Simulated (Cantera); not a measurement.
An isothermal, constant-pressure homogeneous reactor starts with 0.412 % C₂H₄, 5.99 % O₂, 93.6 % N₂, at 1450 K and 8.90 bar.

Cantera simulation using GRI-Mech 3.0 (53 species, 325 reactions); the numbers are that mechanism's predictions, not measurements. GRI-Mech 3.0 was tuned for natural gas; its chemistry of ethylene as a main component is partial and can be far from experiment.

x: mole fraction; the columns are a selection and need not sum to one.

| t (s) | x C₂H₄ | x O₂ | x H₂O | x CH₂O | x OH | x C₂H | x NO₂ |
|---|---|---|---|---|---|---|---|
| 0.000600 | <1e-12 | 0.0484 | 0.00818 | <1e-12 | 6.65e-5 | <1e-12 | 1.19e-8 |
| 0.00179 | <1e-12 | 0.0477 | 0.00821 | <1e-12 | 3.80e-5 | <1e-12 | 2.11e-8 |
| 0.00535 | <1e-12 | 0.0476 | 0.00823 | <1e-12 | 1.70e-5 | <1e-12 | 1.46e-8 |
| 0.0160 | <1e-12 | 0.0475 | 0.00823 | <1e-12 | [?] | <1e-12 | [?] |
| 0.0476 | <1e-12 | 0.0475 | 0.00823 | <1e-12 | 5.79e-6 | <1e-12 | 3.86e-9 |
| 0.142 | <1e-12 | 0.0475 | 0.00823 | <1e-12 | 5.73e-6 | <1e-12 | 3.85e-9 |
| 0.424 | <1e-12 | 0.0475 | 0.00823 | <1e-12 | 5.73e-6 | <1e-12 | 3.93e-9 |
| 1.27 | <1e-12 | 0.0475 | 0.00823 | <1e-12 | 5.73e-6 | <1e-12 | 4.15e-9 |
| 3.78 | <1e-12 | 0.0475 | 0.00823 | <1e-12 | 5.73e-6 | <1e-12 | 4.82e-9 |
| 11.3 | <1e-12 | 0.0475 | 0.00823 | <1e-12 | 5.73e-6 | <1e-12 | 6.80e-9 |
| 33.7 | <1e-12 | 0.0475 | 0.00823 | <1e-12 | 5.73e-6 | <1e-12 | 1.27e-8 |
| 101 | <1e-12 | 0.0475 | 0.00823 | <1e-12 | 5.73e-6 | <1e-12 | [?] |
| 300 | <1e-12 | 0.0475 | 0.00823 | <1e-12 | 5.73e-6 | <1e-12 | 8.30e-8 |

What belongs in the gaps?


- 0.0160, x OH: 7.74e-6
- 0.0160, x NO₂: 5.40e-9
- 101, x NO₂: 3.04e-8
